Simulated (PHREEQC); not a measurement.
PHREEQC input (ion-association model, wateq4f.dat):

```
SOLUTION 1
  temp 25
  units mol/kgw
  pH 7 charge
  S(6) 0.062
  Na 0.244
  Cl 0.15
END
```

Output (species under 1e-10 mol/kgw left out):

```
Initial solution 1.

-----------------------------Solution composition------------------------------

	Elements           Molality       Moles

	Cl                1.500e-01   1.500e-01
	Na                2.440e-01   2.440e-01
	S(6)              6.200e-02   6.200e-02

----------------------------Description of solution----------------------------

                                       pH  =   1.930      Charge balance
                                       pe  =   4.000
                        Activity of water  =   0.992
                 Ionic strength (mol/kgw)  =   2.843e-01
                       Mass of water (kg)  =   1.000e+00
                 Total alkalinity (eq/kg)  =  -3.000e-02
                       Temperature (°C)  =  25.00
                  Electrical balance (eq)  =  -9.505e-14
 Percent error, 100*(Cat-|An|)/(Cat+|An|)  =  -0.00
                               Iterations  =   9
                                  Total H  = 1.110424e+02
                                  Total O  = 5.575422e+01

----------------------------Distribution of species----------------------------

                                               Log       Log       Log    mole V
   Species          Molality    Activity  Molality  Activity     Gamma  cm³/mol

   H+              1.498e-02   1.175e-02    -1.824    -1.930    -0.106      0.00
   H2O             5.551e+01   9.922e-01     1.744    -0.003     0.000     18.07
Cl            1.500e-01
   Cl-             1.500e-01   1.027e-01    -0.824    -0.988    -0.164     (0)
Na            2.440e-01
   Na+             2.331e-01   1.695e-01    -0.632    -0.771    -0.139     (0)
   NaSO4-          1.085e-02   7.865e-03    -1.965    -2.104    -0.140     (0)
S(6)          6.200e-02
   SO4-2           3.613e-02   9.261e-03    -1.442    -2.033    -0.591     (0)
   HSO4-           1.502e-02   1.058e-02    -1.823    -1.976    -0.152     (0)
   NaSO4-          1.085e-02   7.865e-03    -1.965    -2.104    -0.140     (0)

------------------------------Saturation indices-------------------------------

  Phase               SI** log IAP   log K(298 K,   1 atm)

  H2(g)           -11.86    -15.01   -3.15  H2
  H2O(g)           -1.51     -0.00    1.51  H2O
  Halite           -3.34     -1.76    1.58  NaCl
  Mirabilite       -2.50     -3.61   -1.11  Na2SO4:10H2O
  O2(g)           -59.47    -62.37   -2.89  O2
  Thenardite       -3.40     -3.58   -0.18  Na2SO4

**For a gas, SI = log10(fugacity). Fugacity = pressure * phi / 1 atm.
  For ideal gases, phi = 1.
```

Precipitation was switched off in this run. Rows of some solids may be left out of the saturation table. The pe isn't typed and stays at its default of 4, so the indices of metals, sulfur and redox gases mean little.
